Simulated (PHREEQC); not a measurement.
Part of a PHREEQC output (ion-association model, wateq4f.dat) (species under 1e-09 mol/kgw left out):

```
Initial solution 1.

-----------------------------Solution composition------------------------------

	Elements           Molality       Moles

	Cu(2)             4.400e-04   4.400e-04
	N(5)              8.800e-04   8.800e-04

----------------------------Description of solution----------------------------

                                       pH  =   5.258      Charge balance
                                       pe  =   4.000
                        Activity of water  =   1.000
                 Ionic strength (mol/kgw)  =   1.317e-03
                       Mass of water (kg)  =   1.000e+00
                 Total alkalinity (eq/kg)  =   6.931e-13
                       Temperature (°C)  =  50.00
                  Electrical balance (eq)  =   1.139e-12
 Percent error, 100*(Cat-|An|)/(Cat+|An|)  =   0.00
                               Iterations  =   8
                                  Total H  = 1.110124e+02
                                  Total O  = 5.550886e+01

----------------------------Distribution of species----------------------------

                                               Log       Log       Log    mole V
   Species          Molality    Activity  Molality  Activity     Gamma  cm³/mol

   H+              5.752e-06   5.525e-06    -5.240    -5.258    -0.017      0.00
   OH-             1.003e-08   9.607e-09    -7.999    -8.017    -0.019     (0)
   H2O             5.551e+01   1.000e+00     1.744    -0.000     0.000     18.23
Cu(2)         4.400e-04
   Cu+2            4.345e-04   3.678e-04    -3.362    -3.434    -0.072     (0)
   Cu2(OH)2+2      2.272e-06   1.916e-06    -5.644    -5.718    -0.074     (0)
   CuOH+           6.948e-07   6.658e-07    -6.158    -6.177    -0.019     (0)
   Cu(OH)2         2.517e-07   2.518e-07    -6.599    -6.599     0.000     (0)
N(5)          8.800e-04
   NO3-            8.800e-04   8.429e-04    -3.056    -3.074    -0.019     (0)

------------------------------Saturation indices-------------------------------

  Phase               SI** log IAP   log K(323 K,   1 atm)

  Cu(OH)2          -0.69      7.08    7.78  Cu(OH)2
  Cu2(OH)3NO3      -2.43      5.83    8.26  Cu2(OH)3NO3
  H2(g)           -18.52    -21.77   -3.25  H2
  H2O(g)           -0.91     -0.00    0.91  H2O
  O2(g)           -38.38    -41.41   -3.03  O2
  Tenorite          0.33      7.08    6.76  CuO

**For a gas, SI = log10(fugacity). Fugacity = pressure * phi / 1 atm.
  For ideal gases, phi = 1.
```

### Question
What share of the Cu does its main species hold, and what mean charge does dissolved Cu carry?

### Answer
Cu+2 holds 99 % of the Cu; over all its species the charge per Cu is 1.99.

Precipitation was switched off in this run. Examples of supersaturated solids here: Tenorite (slow to form). Others may be too. Constants without temperature data keep their 25 °C values here. Rows of some solids may be left out of the saturation table. The pe isn't typed and stays at its default of 4, so the indices of metals, sulfur and redox gases mean little. Solids whose constants lack an enthalpy keep their 25 °C log K in the table.
